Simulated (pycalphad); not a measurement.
CALPHAD calculation (pycalphad, COST 507 light-alloy database (1999)), 1 atm. The database dates from 1999; later assessments differ in places, in temperatures and in the compounds included. Phase fractions are per mole of atoms.

Problem. Give the equilibrium state of Mg-4.29Si-8.47Cu (at.%) at 527 °C.

Solution. liquid, fraction 0.682, with 1.6 Si, 12.4 Cu at.%; hcp, fraction 0.223, with <0.01 Si, 0.04 Cu at.%; MG2SI, fraction 0.095, with 33.3 Si, no Cu at.%.

Problem. Give the equilibrium state of Mg-4.29Si-8.47Cu (at.%) at 327 °C.

Solution. hcp, fraction 0.617, with <0.01 Si, 0.01 Cu at.%; CUMG2, fraction 0.254, with no Si, 33.3 Cu at.%; MG2SI, fraction 0.129, with 33.3 Si, no Cu at.%.

Database names, with the compositions (at.%) that they take in these runs: MG2SI: Mg 67 Si 33; CUMG2: Mg 67 Cu 33. An entry "none" or "no" means that the model of the phase leaves that element out.
